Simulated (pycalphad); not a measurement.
Computed with pycalphad from the COST 507 light-alloy database (1999), at 1 atm. The data set is of 1999 and partly superseded. Amounts are mole fractions of atoms.

Give the equilibrium state of Si-5.26Mn (wt.%) at 910 K.

DIAMOND_A4, fraction 0.925, with no Mn wt.%; MN11SI19, fraction 0.075, with 53.1 Mn wt.%.

Give the equilibrium state of Si-5.26Mn (wt.%) at 1430 K.

DIAMOND_A4, fraction 0.913, with no Mn wt.%; LIQUID, fraction 0.087, with 47.7 Mn wt.%.

Database names, with the compositions (at.%) that they take in these runs: MN11SI19: Si 63 Mn 37. DIAMOND_A4 is diamond (Si). An entry "none" or "no" means that the model of the phase leaves that element out.
